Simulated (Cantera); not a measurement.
What does this Cantera script print?

```python
import numpy as np
import cantera as ct

gas_names = """
    TiCL3 H2 HCL
""".split()
cond_names = """
    TiCL2(s)
""".split()


def load(file, names, dense=False):
    # The tables refer to 1 bar. Condensed volumes are neglected.
    table = {s.name: s for s in ct.Species.list_from_file(file)}
    out = []
    for n in names:
        d = dict(table[n].input_data)
        d["thermo"] = dict(d["thermo"], **{"reference-pressure": 1e5})
        if dense:
            d["equation-of-state"] = {"model": "constant-volume", "density": "1e6 g/cm^3"}
        out.append(ct.Species.from_dict(d))
    return out


species = {s.name: s for s in load("nasa_gas.yaml", gas_names) + load("nasa_condensed.yaml", cond_names)}
# Each term lists the table entries of one substance; the one whose range holds T is used.
reactions = {
    '2 TiCl3(g) + H2(g) = 2 HCl(g) + 2 TiCl2':
        [(-2, ['TiCL3']), (-1, ['H2']), (2, ['HCL']), (2, ['TiCL2(s)'])],
}


def pick(names, T):
    return next(species[n] for n in names if species[n].thermo.min_temp <= T <= species[n].thermo.max_temp)


results = []
for label, terms in reactions.items():
    print(label)
    print("     T/K   dH/kJ  dS/(J/K)   dG/kJ   log10 K")
    for T in [300, 573, 648, 723, 798, 873, 948, 1023, 1098, 1173, 1248]:
        used = [(nu, pick(names, T)) for nu, names in terms]
        dH = sum(nu * s.thermo.h(T) for nu, s in used) / 1e6
        dS = sum(nu * s.thermo.s(T) for nu, s in used) / 1e3
        dG = dH - T * dS / 1e3
        logK = -dG * 1e6 / (ct.gas_constant * T * np.log(10))
        results.append((label, T, dH, dS, dG, logK, [s.name for _, s in used]))
        print(f"{T:8g} {dH:8.1f} {dS:8.1f} {dG:8.1f} {logK:8.2f}")
```

Result:

```
2 TiCl3(g) + H2(g) = 2 HCl(g) + 2 TiCl2
     T/K   dH/kJ  dS/(J/K)   dG/kJ   log10 K
     300   -136.9   -215.8    -72.1    12.56
     573   -131.6   -203.1    -15.2     1.39
     648   -130.1   -200.6     -0.1     0.01
     723   -128.4   -198.2     14.9    -1.08
     798   -126.5   -195.7     29.7    -1.94
     873   -124.5   -193.3     44.3    -2.65
     948   -122.2   -190.8     58.7    -3.23
    1023   -119.7   -188.2     72.9    -3.72
    1098   -116.9   -185.6     86.9    -4.13
    1173   -113.9   -182.9    100.7    -4.48
    1248   -110.6   -180.2    114.3    -4.78
```

Cantera with NASA thermochemical tables; ideal gases at 1 bar, condensed phases pure. Condensed species are held in their standard states even where they would react or evaporate.
